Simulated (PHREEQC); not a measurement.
PHREEQC input (ion-association model, phreeqc.dat):

```
SOLUTION 1
  temp 25
  units mol/kgw
  pH 7 charge
  N(5) 0.18
  Cl 0.00031
  Na 0.00031
  S(6) 0.23
  Mg 0.23
END
```

Output (species under 1e-10 mol/kgw left out):

```
Initial solution 1.

-----------------------------Solution composition------------------------------

	Elements           Molality       Moles

	Cl                3.100e-04   3.100e-04
	Mg                2.300e-01   2.300e-01
	N(5)              1.800e-01   1.800e-01
	Na                3.100e-04   3.100e-04
	S(6)              2.300e-01   2.300e-01

----------------------------Description of solution----------------------------

                                       pH  =   1.169      Charge balance
                                       pe  =   4.000
    Specific Conductance (µS/cm,  25°C)  = 45319
                        Density (g/cm³)  =   1.02815
                               Volume (L)  =   1.01060
                        Activity of water  =   0.989
                 Ionic strength (mol/kgw)  =   5.712e-01
                       Mass of water (kg)  =   1.000e+00
                 Total alkalinity (eq/kg)  =  -1.800e-01
                       Temperature (°C)  =  25.00
                  Electrical balance (eq)  =   1.435e-11
 Percent error, 100*(Cat-|An|)/(Cat+|An|)  =   0.00
                               Iterations  =  11
                                  Total H  = 1.111924e+02
                                  Total O  = 5.696622e+01

----------------------------Distribution of species----------------------------

                                               Log       Log       Log    mole V
   Species          Molality    Activity  Molality  Activity     Gamma  cm³/mol

   H+              8.914e-02   6.775e-02    -1.050    -1.169    -0.119      0.00
   H2O             5.551e+01   9.891e-01     1.744    -0.005     0.000     18.07
Cl            3.100e-04
   Cl-             3.100e-04   1.988e-04    -3.509    -3.702    -0.193     18.73
Mg            2.300e-01
   Mg+2            1.432e-01   4.152e-02    -0.844    -1.382    -0.538    -20.50
   MgSO4           8.684e-02   9.904e-02    -1.061    -1.004     0.057      5.84
N(5)          1.800e-01
   NO3-            1.800e-01   1.082e-01    -0.745    -0.966    -0.221     30.22
Na            3.100e-04
   Na+             2.943e-04   2.109e-04    -3.531    -3.676    -0.145     -0.58
   NaSO4-          1.572e-05   1.076e-05    -4.804    -4.968    -0.165     20.56
S(6)          2.300e-01
   HSO4-           9.086e-02   6.703e-02    -1.042    -1.174    -0.132     40.91
   MgSO4           8.684e-02   9.904e-02    -1.061    -1.004     0.057      5.84
   SO4-2           5.228e-02   1.018e-02    -1.282    -1.992    -0.711     17.25
   NaSO4-          1.572e-05   1.076e-05    -4.804    -4.968    -0.165     20.56

------------------------------Saturation indices-------------------------------

  Phase               SI** log IAP   log K(298 K,   1 atm)

  H2(g)           -10.39    -13.49   -3.10  H2
  H2O(g)           -1.51     -0.00    1.50  H2O
  Halite           -8.95     -7.38    1.57  NaCl
  O2(g)           -62.52    -65.41   -2.89  O2

**For a gas, SI = log10(fugacity). Fugacity = pressure * phi / 1 atm.
  For ideal gases, phi = 1.
```

This is a speciation only: nothing precipitates in the calculation. Rows of some solids may be left out of the saturation table. The pe isn't typed and stays at its default of 4, so the indices of metals, sulfur and redox gases mean little.
